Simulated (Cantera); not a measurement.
Source: NASA polynomial tables (part measured, part estimated), evaluated in Cantera. Values are per mole of reaction as written; species without (g) are pure solids or liquids, kept so even where they would boil at 1 bar. ZrN: taken at fixed stoichiometry.

Zr + N(g) = ZrN, with ΔH° = -837.9 kJ and ΔS° = -153.3 J/K at 300 K.

Task: How far is the shortcut ΔG° ≈ ΔH°(300 K) − T·ΔS°(300 K) from the full temperature-dependent value at 1925, 2000, 2075, 2150, 2225, 2300, 2375, 2450, 2525, 2600 K?

Result: 
```
T (K)  shortcut (kJ)  full (kJ)  difference (kJ)  difference in log10 K  condensed phases
-----  -------------  ---------  ---------------  ---------------------  ----------------
1925          -542.9     -539.9             -2.9                   0.08     Zr(β), ZrN(s)
2000          -531.4     -528.4             -3.0                   0.08     Zr(β), ZrN(s)
2075          -519.9     -516.8             -3.1                   0.08     Zr(β), ZrN(s)
2150          -508.4     -505.0             -3.4                   0.08     Zr(l), ZrN(s)
2225          -496.9     -492.7             -4.2                   0.10     Zr(l), ZrN(s)
2300          -485.4     -480.4             -5.0                   0.11     Zr(l), ZrN(s)
2375          -473.9     -468.1             -5.8                   0.13     Zr(l), ZrN(s)
2450          -462.4     -455.8             -6.6                   0.14     Zr(l), ZrN(s)
2525          -450.9     -443.5             -7.4                   0.15     Zr(l), ZrN(s)
2600          -439.4     -431.2             -8.2                   0.16     Zr(l), ZrN(s)
```
The shortcut ignores heat capacities and the phase changes listed.
